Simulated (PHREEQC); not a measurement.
PHREEQC input (ion-association model, wateq4f.dat):

```
SOLUTION_MASTER_SPECIES
  Tma  Tma+  0  Tma  74.145  # tetramethylammonium, taken as a free cation
SOLUTION_SPECIES
  Tma+ = Tma+
    -log_k 0
    -gamma 4.0 0
SOLUTION 1
  temp 25
  units mol/kgw
  pH 7 charge
  N(-3) 0.0073
  Si 0.0091
  Na 0.0182
  Cl 0.28
  Tma 0.28
END
```

Output (species under 1e-08 mol/kgw left out):

```
Initial solution 1.

-----------------------------Solution composition------------------------------

	Elements           Molality       Moles

	Cl                2.800e-01   2.800e-01
	N(-3)             7.300e-03   7.300e-03
	Na                1.820e-02   1.820e-02
	Si                9.100e-03   9.100e-03
	Tma               2.800e-01   2.800e-01

----------------------------Description of solution----------------------------

                                       pH  =  11.756      Charge balance
                                       pe  =   4.000
                        Activity of water  =   0.990
                 Ionic strength (mol/kgw)  =   2.990e-01
                       Mass of water (kg)  =   1.000e+00
                 Total alkalinity (eq/kg)  =   2.550e-02
                       Temperature (°C)  =  25.00
                  Electrical balance (eq)  =  -2.069e-12
 Percent error, 100*(Cat-|An|)/(Cat+|An|)  =  -0.00
                               Iterations  =   7
                                  Total H  = 1.110693e+02
                                  Total O  = 5.555100e+01

----------------------------Distribution of species----------------------------

                                               Log       Log       Log    mole V
   Species          Molality    Activity  Molality  Activity     Gamma  cm³/mol

   OH-             8.384e-03   5.652e-03    -2.077    -2.248    -0.171     (0)
   H2O             5.551e+01   9.897e-01     1.744    -0.004     0.000     18.07
Cl            2.800e-01
   Cl-             2.800e-01   1.907e-01    -0.553    -0.720    -0.167     (0)
N(-3)         7.300e-03
   NH3             7.270e-03   7.270e-03    -2.138    -2.138     0.000     (0)
   NH4+            3.048e-05   2.236e-05    -4.516    -4.650    -0.135     (0)
Na            1.820e-02
   Na+             1.820e-02   1.319e-02    -1.740    -1.880    -0.140     (0)
Si            9.100e-03
   H3SiO4-         8.228e-03   5.662e-03    -2.085    -2.247    -0.162     (0)
   H2SiO4-2        8.094e-04   2.197e-04    -3.092    -3.658    -0.566     (0)
   H4SiO4          6.284e-05   6.732e-05    -4.202    -4.172     0.030     (0)
Tma           2.800e-01
   Tma+            2.800e-01   1.927e-01    -0.553    -0.715    -0.162     (0)

------------------------------Saturation indices-------------------------------

  Phase               SI** log IAP   log K(298 K,   1 atm)

  Chalcedony       -0.61     -4.16   -3.55  SiO2
  Cristobalite     -0.58     -4.16   -3.59  SiO2
  H2(g)           -31.51    -34.66   -3.15  H2
  H2O(g)           -1.51     -0.00    1.51  H2O
  Halite           -4.18     -2.60    1.58  NaCl
  NH3(g)           -3.91     -2.14    1.77  NH3
  O2(g)           -20.17    -23.06   -2.89  O2
  Quartz           -0.18     -4.16   -3.98  SiO2
  Silicagel        -1.14     -4.16   -3.02  SiO2
  SiO2(a)          -1.45     -4.16   -2.71  SiO2

**For a gas, SI = log10(fugacity). Fugacity = pressure * phi / 1 atm.
  For ideal gases, phi = 1.
```

This is a speciation only: nothing precipitates in the calculation. (CH3)4N+ isn't in the database: it is added as a free cation with an ion size of 4 Å. Rows of some solids may be left out of the saturation table. The pe isn't typed and stays at its default of 4, so the indices of metals, sulfur and redox gases mean little.
